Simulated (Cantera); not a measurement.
What does this Cantera script print?

```python
import numpy as np
import cantera as ct

gas = ct.Solution("gri30.yaml")
gas.TPX = 575, 100000, {'C2H6': 1, 'O2': 2.5, 'N2': 6.5}
flame = ct.FreeFlame(gas, width=0.04)
flame.set_refine_criteria(ratio=3, slope=0.08, curve=0.16)
flame.transport_model = "mixture-averaged"
flame.solve(loglevel=0, auto=True)
z, T = flame.grid, flame.T
thick = (T[-1] - T[0]) / np.gradient(T, z).max()
show = ['C2H6', 'O2', 'H2', 'H2O', 'HCN', 'NO']
print(f"laminar burning velocity  {flame.velocity[0] * 100:.3f} cm/s")
print(f"burnt temperature         {T[-1]:.1f} K")
print(f"thermal thickness         {thick * 1e3:.4f} mm")
print(f"grid points               {len(z)}")
z0 = z[flame.heat_release_rate.argmax()]
print(f"{'z/mm':>9s}{'T/K':>9s}{'u/(m/s)':>9s}" + "".join(f"{s:>11s}" for s in show))
rows = []
for k in (-3, -2, -1.5, -1, -0.5, -0.25, 0, 0.25, 0.5, 1, 2, 4, 8):
    zz = z0 + k * thick
    rows.append([k * thick, np.interp(zz, z, T), np.interp(zz, z, flame.velocity),
                 *(np.interp(zz, z, flame.X[gas.species_index(s)]) for s in show)])
    print(f"{rows[-1][0] * 1e3:9.3f}{rows[-1][1]:9.1f}{rows[-1][2]:9.3f}" + "".join(f"{x:11.3e}" for x in rows[-1][3:]))
```

Result:

```
laminar burning velocity  159.933 cm/s
burnt temperature         2503.1 K
thermal thickness         0.2451 mm
grid points               150
     z/mm      T/K  u/(m/s)       C2H6         O2         H2        H2O        HCN         NO
   -0.735    575.1    1.604  9.975e-02  2.493e-01  2.664e-03  3.684e-05  2.278e-10  4.520e-10
   -0.490    576.9    1.617  9.921e-02  2.478e-01  8.115e-03  4.073e-04  4.525e-09  6.739e-09
   -0.368    584.9    1.651  9.837e-02  2.453e-01  1.508e-02  1.790e-03  3.139e-08  3.807e-08
   -0.245    656.4    1.887  9.471e-02  2.351e-01  2.938e-02  1.126e-02  4.219e-07  4.126e-07
   -0.123   1151.8    3.485  6.306e-02  1.789e-01  5.321e-02  6.358e-02  5.926e-06  5.893e-06
   -0.061   1619.7    5.118  2.287e-02  1.196e-01  6.496e-02  1.113e-01  1.568e-05  1.474e-05
    0.000   2022.8    6.597  1.348e-03  6.089e-02  6.891e-02  1.537e-01  3.341e-05  3.096e-05
    0.061   2239.5    7.363  9.837e-06  2.633e-02  6.547e-02  1.763e-01  4.771e-05  5.760e-05
    0.123   2319.9    7.625  6.770e-08  1.140e-02  6.225e-02  1.846e-01  4.445e-05  8.724e-05
    0.245   2357.5    7.718  6.217e-11  3.457e-03  6.098e-02  1.864e-01  2.224e-05  1.273e-04
    0.490   2377.5    7.756  4.509e-16  1.924e-03  6.208e-02  1.852e-01  4.459e-06  1.534e-04
    0.980   2401.5    7.819  1.359e-20  1.551e-03  6.239e-02  1.864e-01  3.883e-07  1.667e-04
    1.961   2433.4    7.905  6.512e-25  1.144e-03  6.234e-02  1.890e-01  9.071e-09  1.821e-04
```

Cantera simulation using GRI-Mech 3.0 (53 species, 325 reactions); the numbers are that mechanism's predictions, not measurements. Burning velocities carry a grid error of a few per cent, more on coarse grids.
